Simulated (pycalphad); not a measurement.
An equivalent pycalphad script:

```python
from pycalphad import Database, equilibrium, calculate, variables as v
import numpy as np
db = Database('COST507.tdb')
comps = ['SI', 'TI', 'VA']
phases = ['BCC_A2', 'DIAMOND_A4', 'HCP_A3', 'LIQUID', 'SI2TI', 'SI3TI5', 'SI4TI5', 'SITI', 'SITI3']
eq = equilibrium(db, comps, phases, {v.X('TI'): 0.0025, v.T: np.arange(2600, 499, -50), v.P: 101325, v.N: 1}, output=['HM', 'SM'])
```

CALPHAD calculation (pycalphad, COST 507 light-alloy database (1999)), 1 atm. The database dates from 1999; later assessments differ in places, in temperatures and in the compounds included. Phase fractions are per mole of atoms. Diffusion is slow at the low end, where real alloys seldom reach equilibrium.

Results at three of the temperatures:

```
T = 950.00 K, P = 101325 Pa, N = 1 mol of atoms
G = -28509 J/mol, H = 15203 J/mol, S = 46.01 J/(mol K)  (SER reference)
chemical potentials (J/mol): Si -28049, Ti -212271
phase             fraction      x(Si)      x(Ti)
DIAMOND_A4          0.9925     1.0000      1e-14
SI2TI               0.0075     0.6667     0.3333
```

```
T = 650.00 K, P = 101325 Pa, N = 1 mol of atoms
G = -16070 J/mol, H = 7598 J/mol, S = 36.41 J/(mol K)  (SER reference)
chemical potentials (J/mol): Si -15618, Ti -196183
phase             fraction      x(Si)      x(Ti)
DIAMOND_A4          0.9925     1.0000      1e-14
SI2TI               0.0075     0.6667     0.3333
```

```
T = 600.00 K, P = 101325 Pa, N = 1 mol of atoms
G = -14297 J/mol, H = 6382 J/mol, S = 34.46 J/(mol K)  (SER reference)
chemical potentials (J/mol): Si -13847, Ti -193867
phase             fraction      x(Si)      x(Ti)
DIAMOND_A4          0.9925     1.0000      1e-14
SI2TI               0.0075     0.6667     0.3333
```

Changes of the phase set, refined by bisection:

```csv
T (K),phases above,phases below
1685.9,liquid,diamond (Si) + liquid
1604.2,diamond (Si) + liquid,diamond (Si) + SI2TI
```

Database names, with the compositions (at.%) that they take in these runs: SI2TI: Si 67 Ti 33. DIAMOND_A4 is diamond (Si).
